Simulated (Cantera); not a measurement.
Cantera run:

```python
import numpy as np
import cantera as ct

gas_names = """
    C CCL CCL2 CCL3 CCL4 CH CHCL CHCL3 CH2 CH2CL2 CH3 CH3CL CH4 C2 C2CL2 C2CL4 C2CL6 C2H C2HCL
    C2H2,acetylene C2H2,vinylidene C2H3,vinyl C2H4 C2H5 C2H6 C3 C3H3,propargyl C3H4,allene C3H4,propyne
    C3H4,cyclo- C3H5,allyl C3H6,propylene C3H6,cyclo- C3H7,n-propyl C3H7,i-propyl C3H8 C4 C4H2
    C4H4,1,3-cyclo- C4H6,butadiene C4H6,2-butyne C4H6,cyclo- C4H8,1-butene C4H8,cis2-buten
    C4H8,tr2-butene C4H8,isobutene C4H8,cyclo- C4H9,n-butyl C4H9,i-butyl C4H9,s-butyl C4H9,t-butyl
    C4H10,isobutane C4H10,n-butane C5 C5H6,1,3cyclo- C5H8,cyclo- C5H10,1-pentene C5H10,cyclo-
    C5H11,pentyl C5H11,t-pentyl C5H12,n-pentane C5H12,i-pentane CH3C(CH3)2CH3 C6H2 C6H5,phenyl C6H6
    C6H10,cyclo- C6H12,1-hexene C6H12,cyclo- C6H13,n-hexyl C7H7,benzyl C7H8 C7H14,1-heptene
    C7H15,n-heptyl C7H16,n-heptane C8H8,styrene C8H10,ethylbenz C8H16,1-octene C8H17,n-octyl
    C8H18,isooctane C8H18,n-octane C9H19,n-nonyl C10H8,naphthale C10H21,n-decyl C12H9,o-bipheny
    C12H10,bipheny CL CL2 H HCL H2
""".split()
cond_names = """
    C(gr) C6H6(L) C7H8(L) C8H18(L),n-octa
""".split()


def load(file, names, dense=False):
    # The tables refer to 1 bar. Condensed volumes are neglected.
    table = {s.name: s for s in ct.Species.list_from_file(file)}
    out = []
    for n in names:
        d = dict(table[n].input_data)
        d["thermo"] = dict(d["thermo"], **{"reference-pressure": 1e5})
        if dense:
            d["equation-of-state"] = {"model": "constant-volume", "density": "1e6 g/cm^3"}
        out.append(ct.Species.from_dict(d))
    return out


gas = ct.Solution(thermo="ideal-gas", species=load("nasa_gas.yaml", gas_names))
cond = {s.name: ct.Solution(thermo="fixed-stoichiometry", species=[s], name=s.name)
        for s in load("nasa_condensed.yaml", cond_names, dense=True)}
atoms = {
    'CCl4': {'C': 1, 'CL': 4},
    'H2': {'H': 2},
}
top_T = {'C(gr)': 4500}  # K; cautious upper limits of use, not melting points


def equilibrate(T, P, feed):
    n = {}
    for name, mol in feed.items():
        for a, k in atoms[name].items():
            n[a] = n.get(a, 0.0) + k * mol
    gas.TPX = T, P, n
    mass = sum(n.values()) * gas.mean_molecular_weight
    gas.equilibrate("TP")
    valid = [c for c in cond.values() if c.min_temp <= T <= top_T.get(c.name, c.max_temp)]
    mix = ct.Mixture([(gas, mass / gas.mean_molecular_weight)] + [(c, 0.0) for c in valid])
    mix.T, mix.P = T, P
    mix.equilibrate("TP", solver="vcs", rtol=1e-11, max_steps=5000)
    return mix


results = []
feed = {'CCl4': 1, 'H2': 0.098}  # mol
P = 1000  # Pa
for T in [1425, 1575, 1725, 1875, 2025, 2175, 2325, 2475, 2625, 2775, 2925, 3075]:
    mix = equilibrate(T, P, feed)
    results.append((T, P, feed, dict(zip(mix.species_names, mix.species_moles))))
    x = sorted(zip(gas.X, gas.species_names), reverse=True)
    print(f"T = {T:g} K  P = {P:g} Pa  gas = {mix.phase_moles(0):.4g} mol")
    print("   x: " + "  ".join(f"{s} {v:.3e}" for v, s in x if v > 0.0001))
    print("   condensed (mol): " + ("  ".join(f"{mix.phase(i).name} {mix.phase_moles(i):.4g}"
          for i in range(1, mix.n_phases) if mix.phase_moles(i) > 1e-12) or "none"))
```

Output:

```
T = 1425 K  P = 1000 Pa  gas = 2.433 mol
   x: CL2 6.438e-01  CL 2.756e-01  HCL 8.055e-02
   condensed (mol): C(gr) 1
T = 1575 K  P = 1000 Pa  gas = 2.934 mol
   x: CL 5.698e-01  CL2 3.634e-01  HCL 6.681e-02
   condensed (mol): C(gr) 1
T = 1725 K  P = 1000 Pa  gas = 3.52 mol
   x: CL 8.079e-01  CL2 1.364e-01  HCL 5.569e-02
   condensed (mol): C(gr) 0.9999
T = 1875 K  P = 1000 Pa  gas = 3.839 mol
   x: CL 9.071e-01  HCL 5.105e-02  CL2 4.185e-02
   condensed (mol): C(gr) 0.9999
T = 2025 K  P = 1000 Pa  gas = 3.947 mol
   x: CL 9.370e-01  HCL 4.964e-02  CL2 1.335e-02
   condensed (mol): C(gr) 0.9999
T = 2175 K  P = 1000 Pa  gas = 3.981 mol
   x: CL 9.460e-01  HCL 4.913e-02  CL2 4.794e-03
   condensed (mol): C(gr) 0.9999
T = 2325 K  P = 1000 Pa  gas = 3.994 mol
   x: CL 9.490e-01  HCL 4.859e-02  CL2 1.941e-03  H 4.451e-04
   condensed (mol): C(gr) 0.9999
T = 2475 K  P = 1000 Pa  gas = 4.004 mol
   x: CL 9.502e-01  HCL 4.704e-02  H 1.775e-03  CL2 8.729e-04
   condensed (mol): C(gr) 0.9994
T = 2625 K  P = 1000 Pa  gas = 4.024 mol
   x: CL 9.506e-01  HCL 4.267e-02  H 5.659e-03  CL2 4.290e-04  C3 3.159e-04  H2 1.777e-04
   condensed (mol): C(gr) 0.9953
T = 2775 K  P = 1000 Pa  gas = 4.069 mol
   x: CL 9.489e-01  HCL 3.365e-02  H 1.375e-02  C3 2.315e-03  C 5.000e-04  H2 3.372e-04  CL2 2.265e-04  C2 2.249e-04
   condensed (mol): C(gr) 0.9666
T = 2925 K  P = 1000 Pa  gas = 4.178 mol
   x: CL 9.355e-01  H 2.442e-02  HCL 2.147e-02  C3 1.373e-02  C 2.438e-03  C2 1.374e-03  H2 3.836e-04  C5 1.990e-04  C2H 1.870e-04  CL2 1.245e-04
   condensed (mol): C(gr) 0.7993
T = 3075 K  P = 1000 Pa  gas = 4.514 mol
   x: CL 8.754e-01  C3 6.311e-02  H 3.187e-02  HCL 1.053e-02  C 9.915e-03  C2 6.671e-03  C5 1.372e-03  C2H 4.450e-04  H2 2.598e-04  C4 2.565e-04
   condensed (mol): none
```

Cantera equilibrium calculation (NASA polynomials, part measured and part estimated; ideal gas, pure solids and liquids). The tables' values for CCl are old estimates; treat these amounts as uncertain.
